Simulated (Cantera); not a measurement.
Input: 1 mol acetone, 1.6 mol NH3, at 2075 °C and 6500000 Pa.

Equilibrium computed with Cantera from the NASA thermochemical tables; the gas is ideal and each condensed phase is pure. Candidate condensed phases: C, C6H6, C7H8, C8H18, H2O; 136 gas species. The feed counts by its element totals alone. The ideal-gas law is rough above about 30 bar. Rates play no part.

Base state: H2 0.728, CO 0.140, N2 0.105, HCN 0.0130, CH4 0.00674, C2H2 (acetylene) 0.00398, H 0.00131, HNC 0.00127 (mole fractions); condensed: C(graphite).

### Question
What changes in the equilibrium state with this change: NH3 from 1.6 to 0.11 mol?

### Answer
```json
[
 {"species": "H2", "before": "0.728", "after": "0.733"},
 {"species": "CO", "before": "0.140", "after": "0.238"},
 {"species": "N2", "before": "0.105", "after": "0.0108"},
 {"species": "HCN", "before": "0.0130", "after": "0.00420"},
 {"species": "HNC", "before": "0.00127", "after": "0.000408"},
 {"species": "NH3", "before": "0.000161", "after": "5.21e-5"},
 {"species": "CH3CN", "before": "5.16e-5", "after": "1.67e-5"},
 {"species": "CO2", "before": "8.00e-6", "after": "2.33e-5"},
 {"species": "C(graphite), mol", "before": "1.79", "after": "1.92"}
]
```
